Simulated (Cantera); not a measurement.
Cantera with NASA thermochemical tables; ideal gases at 1 bar, condensed phases pure. Values are per mole of reaction as written; species without (g) are pure solids or liquids, kept so even where they would boil at 1 bar.

Sr + 2 HF(g) ⇌ SrF2 + H2(g)

```csv
T (K),ΔH° (kJ),ΔS° (J/K),ΔG° (kJ),log10 K,condensed phases
300,-672.2,-189.4,-615.4,107.15,"Sr(s), SrF2(s)"
1798,___,___,___,___,"Sr(l), SrF2(l)"
1848,-597.5,-130.3,-356.6,10.08,"Sr(l), SrF2(l)"
1898,___,___,___,___,"Sr(l), SrF2(l)"
1948,___,___,___,___,"Sr(l), SrF2(l)"
1998,-593.2,-128.1,-337.2,8.82,"Sr(l), SrF2(l)"
```

Some entries are withheld; supply them.


- 1798, ΔH° (kJ): -598.9
- 1798, ΔS° (J/K): -131.1
- 1798, ΔG° (kJ): -363.1
- 1798, log10 K: 10.55
- 1898, ΔH° (kJ): -596.0
- 1898, ΔS° (J/K): -129.6
- 1898, ΔG° (kJ): -350.1
- 1898, log10 K: 9.63
- 1948, ΔH° (kJ): -594.6
- 1948, ΔS° (J/K): -128.8
- 1948, ΔG° (kJ): -343.6
- 1948, log10 K: 9.21
